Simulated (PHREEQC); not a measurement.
PHREEQC input (ion-association model, wateq4f.dat):

```
SOLUTION 1
  temp 20
  units mg/L
  pH 2.54
  pe 11
  Na 63.7
  K 5.54
  Ca 93.3
  Mg 8.98
  Cl 66.7
  S(6) 591 as SO4
  Cu(2) 3.6
  F 0.0909
END
```

Output (species under 1e-12 mol/kgw left out):

```
Initial solution 1.

-----------------------------Solution composition------------------------------

	Elements           Molality       Moles

	Ca                2.330e-03   2.330e-03
	Cl                1.883e-03   1.883e-03
	Cu(2)             5.670e-05   5.670e-05
	F                 4.789e-06   4.789e-06
	K                 1.418e-04   1.418e-04
	Mg                3.697e-04   3.697e-04
	Na                2.773e-03   2.773e-03
	S(6)              6.157e-03   6.157e-03

----------------------------Description of solution----------------------------

                                       pH  =   2.540
                                       pe  =  11.000
                        Activity of water  =   1.000
                 Ionic strength (mol/kgw)  =   1.785e-02
                       Mass of water (kg)  =   1.000e+00
                 Total alkalinity (eq/kg)  =  -4.036e-03
                       Temperature (°C)  =  20.00
                  Electrical balance (eq)  =  -1.739e-03
 Percent error, 100*(Cat-|An|)/(Cat+|An|)  =  -7.81
                               Iterations  =   4
                                  Total H  = 1.110165e+02
                                  Total O  = 5.553085e+01

----------------------------Distribution of species----------------------------

                                               Log       Log       Log    mole V
   Species          Molality    Activity  Molality  Activity     Gamma  cm³/mol

   H+              3.225e-03   2.884e-03    -2.492    -2.540    -0.048      0.00
   OH-             2.693e-12   2.353e-12   -11.570   -11.628    -0.059     (0)
   H2O             5.551e+01   9.997e-01     1.744    -0.000     0.000     18.05
Ca            2.330e-03
   Ca+2            1.759e-03   1.063e-03    -2.755    -2.973    -0.219     (0)
   CaSO4           5.601e-04   5.624e-04    -3.252    -3.250     0.002     (0)
   CaHSO4+         1.021e-05   8.955e-06    -4.991    -5.048    -0.057     (0)
   CaF+            8.740e-09   7.710e-09    -8.058    -8.113    -0.054     (0)
Cl            1.883e-03
   Cl-             1.883e-03   1.646e-03    -2.725    -2.784    -0.058     (0)
   CuCl+           1.022e-07   8.956e-08    -6.990    -7.048    -0.057     (0)
   CuCl2           7.463e-11   7.494e-11   -10.127   -10.125     0.002     (0)
Cu(2)         5.670e-05
   Cu+2            4.244e-05   2.593e-05    -4.372    -4.586    -0.214     (0)
   CuSO4           1.415e-05   1.421e-05    -4.849    -4.847     0.002     (0)
   CuCl+           1.022e-07   8.956e-08    -6.990    -7.048    -0.057     (0)
   CuF+            4.813e-10   4.222e-10    -9.318    -9.375    -0.057     (0)
   CuOH+           1.026e-10   8.988e-11    -9.989   -10.046    -0.057     (0)
   CuCl2           7.463e-11   7.494e-11   -10.127   -10.125     0.002     (0)
F             4.789e-06
   HF              3.694e-06   3.709e-06    -5.432    -5.431     0.002     (0)
   F-              1.073e-06   9.375e-07    -5.969    -6.028    -0.059     (0)
   MgF+            1.077e-08   9.461e-09    -7.968    -8.024    -0.056     (0)
   CaF+            8.740e-09   7.710e-09    -8.058    -8.113    -0.054     (0)
   NaF             1.292e-09   1.297e-09    -8.889    -8.887     0.002     (0)
   CuF+            4.813e-10   4.222e-10    -9.318    -9.375    -0.057     (0)
   H2F2            4.268e-11   4.285e-11   -10.370   -10.368     0.002     (0)
   HF2-            1.464e-11   1.280e-11   -10.834   -10.893    -0.059     (0)
K             1.418e-04
   K+              1.393e-04   1.218e-04    -3.856    -3.914    -0.058     (0)
   KSO4-           2.470e-06   2.178e-06    -5.607    -5.662    -0.055     (0)
Mg            3.697e-04
   Mg+2            2.743e-04   1.675e-04    -3.562    -3.776    -0.214     (0)
   MgSO4           9.537e-05   9.576e-05    -4.021    -4.019     0.002     (0)
   MgF+            1.077e-08   9.461e-09    -7.968    -8.024    -0.056     (0)
Na            2.773e-03
   Na+             2.736e-03   2.404e-03    -2.563    -2.619    -0.056     (0)
   NaSO4-          3.679e-05   3.244e-05    -4.434    -4.489    -0.055     (0)
   NaF             1.292e-09   1.297e-09    -8.889    -8.887     0.002     (0)
S(6)          6.157e-03
   SO4-2           4.640e-03   2.780e-03    -2.333    -2.556    -0.222     (0)
   HSO4-           7.979e-04   7.006e-04    -3.098    -3.155    -0.056     (0)
   CaSO4           5.601e-04   5.624e-04    -3.252    -3.250     0.002     (0)
   MgSO4           9.537e-05   9.576e-05    -4.021    -4.019     0.002     (0)
   NaSO4-          3.679e-05   3.244e-05    -4.434    -4.489    -0.055     (0)
   CuSO4           1.415e-05   1.421e-05    -4.849    -4.847     0.002     (0)
   CaHSO4+         1.021e-05   8.955e-06    -4.991    -5.048    -0.057     (0)
   KSO4-           2.470e-06   2.178e-06    -5.607    -5.662    -0.055     (0)

------------------------------Saturation indices-------------------------------

  Phase               SI** log IAP   log K(293 K,   1 atm)

  Antlerite       -14.45     -6.16    8.29  Cu3(OH)4SO4
  Atacamite       -11.91     -4.34    7.57  Cu2(OH)3Cl
  Brochantite     -21.00     -5.66   15.34  Cu4(OH)6SO4
  Brucite         -15.88      1.30   17.18  Mg(OH)2
  Chalcanthite     -4.48     -7.14   -2.66  CuSO4:5H2O
  Cu(OH)2          -8.34      0.49    8.83  Cu(OH)2
  CuF2            -16.19    -16.64   -0.45  CuF2
  CuF2:2H2O       -12.14    -16.64   -4.50  CuF2:2H2O
  CuOCuSO4        -18.62     -6.65   11.97  CuO:CuSO4
  CuSO4           -10.38     -7.14    3.24  CuSO4
  Epsomite         -4.16     -6.33   -2.18  MgSO4:7H2O
  Fluorite         -4.37    -15.03  -10.66  CaF2
  Gypsum           -0.95     -5.53   -4.58  CaSO4:2H2O
  H2(g)           -27.08    -30.21   -3.13  H2
  H2O(g)           -1.64     -0.00    1.64  H2O
  Halite           -6.97     -5.40    1.57  NaCl
  Langite         -22.95     -5.66   17.29  Cu4(OH)6SO4:H2O
  Melanothallite  -14.04    -10.15    3.88  CuCl2
  Mirabilite       -6.44     -7.80   -1.35  Na2SO4:10H2O
  O2(g)           -30.75    -33.61   -2.85  O2
  Portlandite     -21.08      2.11   23.19  Ca(OH)2
  Tenorite         -7.32      0.49    7.81  CuO
  Thenardite       -7.62     -7.79   -0.17  Na2SO4

**For a gas, SI = log10(fugacity). Fugacity = pressure * phi / 1 atm.
  For ideal gases, phi = 1.
```

No solid was allowed to form. Rows of some solids may be left out of the saturation table.
